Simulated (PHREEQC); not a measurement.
Synthetic water in mmol/kgw, 20 °C, pH 6.83, pe 2.7: Na 3.1; K 0.729; Ca 3.71; Mg 0.166; Cl 4.29; S(6) 1.27; Alkalinity (meq/kgw) 5.01; Sr 0.0196; Zn 0.0241; Li 0.0261; Ba 0.00955; Mn(2) 0.0188; B 0.00399.

Valence states are taken as typed.

Model: ion-association model, phreeqc.dat, run in PHREEQC.

**Question.** The ionic strength comes out as 0.0157 mol/kgw. What activity coefficients do Li+, SO4-2, NaSO4-, MgHCO3+, K+ get?

**Answer.** Li+ 0.89, SO4-2 0.62, NaSO4- 0.89, MgHCO3+ 0.88, K+ 0.88.

No solid was allowed to form. Examples of supersaturated solids here: Barite, Rhodochrosite. Others may be too. Complexes and solids missing from the database can't appear. The database's zinc carbonate complexes are estimates, stronger than later reviews accept.
